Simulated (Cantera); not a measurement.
What does this Cantera script print?

```python
import numpy as np
import cantera as ct

gas_names = """
    O2 N2
""".split()
cond_names = """
    AL(L) ALN(s) AL2O3(a)
""".split()


# ... load() reads the species with a 1 bar reference pressure and builds the phases ...
species = {s.name: s for s in load("nasa_gas.yaml", gas_names) + load("nasa_condensed.yaml", cond_names)}
T = 1075
g = {n: (s.thermo.h(T) - T * s.thermo.s(T)) / (ct.gas_constant * T * np.log(10)) for n, s in species.items()}
valid = cond_names  # the entries whose range holds T


def stable(la, lb):
    # potentials (over RT ln 10) of the two non-metals from log10 p(O2) and log10 p(N2) in bar
    mu = {}
    mu["O"] = (g["O2"] + la) / 2
    mu["N"] = (g["N2"] + lb) / 2
    cost = {}
    for n in valid:
        c = species[n].composition
        cost[n] = (g[n] - sum(c.get(e, 0) * m for e, m in mu.items())) / c["Al"]
    return min(cost, key=cost.get)


results = []
for lb in [0, -2, -4, -6, -8, -10, -12, -14, -16, -18, -20]:
    row = [stable(la, lb) for la in [-32, -30.5, -29.1, -27.6, -26.2, -24.7, -23.3, -21.8, -20.4, -18.9, -17.5, -16, -14.5, -13.1, -11.6, -10.2, -8.7, -7.3, -5.8, -4.4, -2.9, -1.5, 0]]
    results.append(row)
    print(f"{lb:6.1f}  " + " ".join(f"{valid.index(n):x}" for n in row))
print("key: " + ", ".join(f"{i:x} {n}" for i, n in enumerate(valid)))
```

Result:

```
   0.0  1 1 2 2 2 2 2 2 2 2 2 2 2 2 2 2 2 2 2 2 2 2 2
  -2.0  1 2 2 2 2 2 2 2 2 2 2 2 2 2 2 2 2 2 2 2 2 2 2
  -4.0  2 2 2 2 2 2 2 2 2 2 2 2 2 2 2 2 2 2 2 2 2 2 2
  -6.0  2 2 2 2 2 2 2 2 2 2 2 2 2 2 2 2 2 2 2 2 2 2 2
  -8.0  2 2 2 2 2 2 2 2 2 2 2 2 2 2 2 2 2 2 2 2 2 2 2
 -10.0  2 2 2 2 2 2 2 2 2 2 2 2 2 2 2 2 2 2 2 2 2 2 2
 -12.0  2 2 2 2 2 2 2 2 2 2 2 2 2 2 2 2 2 2 2 2 2 2 2
 -14.0  2 2 2 2 2 2 2 2 2 2 2 2 2 2 2 2 2 2 2 2 2 2 2
 -16.0  2 2 2 2 2 2 2 2 2 2 2 2 2 2 2 2 2 2 2 2 2 2 2
 -18.0  2 2 2 2 2 2 2 2 2 2 2 2 2 2 2 2 2 2 2 2 2 2 2
 -20.0  2 2 2 2 2 2 2 2 2 2 2 2 2 2 2 2 2 2 2 2 2 2 2
key: 0 AL(L), 1 ALN(s), 2 AL2O3(a)
```

Standard-state values (1 bar) from the NASA 1993 polynomials, evaluated with Cantera.
